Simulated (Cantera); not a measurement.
Cantera run, input and output.

```python
import numpy as np
import cantera as ct

gas = ct.Solution("gri30.yaml")
gas.TPX = 573, 540000, {'CH4': 1, 'CO': 0.043, 'O2': 2.02, 'N2': 7.6}
flame = ct.FreeFlame(gas, width=0.012)
flame.set_refine_criteria(ratio=3, slope=0.08, curve=0.16)
flame.transport_model = "mixture-averaged"
flame.solve(loglevel=0, auto=True)
z, T = flame.grid, flame.T
thick = (T[-1] - T[0]) / np.gradient(T, z).max()
show = ['CH4', 'CO', 'O2', 'H2O2', 'H2O', 'CH2CO']
print(f"laminar burning velocity  {flame.velocity[0] * 100:.3f} cm/s")
print(f"burnt temperature         {T[-1]:.1f} K")
print(f"thermal thickness         {thick * 1e3:.4f} mm")
print(f"grid points               {len(z)}")
z0 = z[flame.heat_release_rate.argmax()]
print(f"{'z/mm':>9s}{'T/K':>9s}{'u/(m/s)':>9s}" + "".join(f"{s:>11s}" for s in show))
rows = []
for k in (-3, -2, -1.5, -1, -0.5, -0.25, 0, 0.25, 0.5, 1, 2, 4, 8):
    zz = z0 + k * thick
    rows.append([k * thick, np.interp(zz, z, T), np.interp(zz, z, flame.velocity),
                 *(np.interp(zz, z, flame.X[gas.species_index(s)]) for s in show)])
    print(f"{rows[-1][0] * 1e3:9.3f}{rows[-1][1]:9.1f}{rows[-1][2]:9.3f}" + "".join(f"{x:11.3e}" for x in rows[-1][3:]))
```

Output:

```
laminar burning velocity  65.653 cm/s
burnt temperature         2412.4 K
thermal thickness         0.0973 mm
grid points               142
     z/mm      T/K  u/(m/s)        CH4         CO         O2       H2O2        H2O      CH2CO
   -0.292    573.4    0.658  9.365e-02  4.035e-03  1.892e-01  4.225e-08  1.010e-04  2.969e-09
   -0.195    577.7    0.664  9.316e-02  4.103e-03  1.887e-01  5.129e-07  8.997e-04  6.737e-08
   -0.146    590.2    0.679  9.207e-02  4.331e-03  1.875e-01  1.974e-06  2.982e-03  3.575e-07
   -0.097    671.5    0.777  8.634e-02  6.126e-03  1.809e-01  1.195e-05  1.432e-02  4.659e-06
   -0.049   1089.4    1.276  5.926e-02  1.789e-02  1.437e-01  4.553e-05  6.223e-02  6.333e-05
   -0.024   1509.3    1.780  3.159e-02  3.206e-02  1.012e-01  1.877e-05  1.058e-01  1.682e-04
    0.000   1915.2    2.267  6.432e-03  4.450e-02  5.318e-02  2.882e-06  1.470e-01  1.503e-04
    0.024   2091.0    2.465  2.911e-04  3.910e-02  2.771e-02  8.742e-07  1.629e-01  1.541e-05
    0.049   2159.9    2.533  6.887e-06  3.022e-02  1.977e-02  6.550e-07  1.663e-01  4.918e-07
    0.097   2239.7    2.612  6.413e-09  2.248e-02  1.484e-02  4.940e-07  1.696e-01  5.380e-10
    0.195   2315.4    2.689  2.316e-13  1.768e-02  1.129e-02  3.566e-07  1.742e-01  1.486e-14
    0.389   2370.7    2.744  8.559e-16  1.408e-02  8.604e-03  2.631e-07  1.780e-01  1.879e-17
    0.778   2401.0    2.774  4.522e-16  1.177e-02  7.012e-03  2.142e-07  1.801e-01  3.088e-18
```

Model: GRI-Mech 3.0 (53 species, 325 reactions), integrated in Cantera. Burning velocities carry a grid error of a few per cent, more on coarse grids.
